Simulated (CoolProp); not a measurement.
The fluid at 423.5 K and 5.13 MPa (stagnation) flows isentropically through a choked orifice. The same conditions are run with several fluids, on thermodynamics alone (safety and materials aside).

The numbers come from the reference Helmholtz-energy equation of state of each fluid (R1123: Akasaka 2020; 1-butene: Lemmon 2005; R134a: Tillner-Roth 1994; dry air: Lemmon 2000; c-C4F8 (RC318): Platzer 1990) in CoolProp. The equations of Platzer and Polt are older, rougher fits. Blends and air are pseudo-pure fits.

### Question
Rank R1123, 1-butene, R134a, dry air, c-C4F8 (RC318) by throat to inlet pressure ratio, highest first.

### Answer
1-butene (0.744), c-C4F8 (RC318) (0.694), R134a (0.623), R1123 (0.595), dry air (0.523)

| fluid | mass flux (kg/(m² s)) | throat temperature (K) |
|---|---|---|
| R1123 | 16800 | 395.6 |
| 1-butene | 28300 | 416.4 |
| R134a | 19900 | 398.3 |
| dry air | 10100 | 351.5 |
| c-C4F8 (RC318) | 34200 | 408.4 |
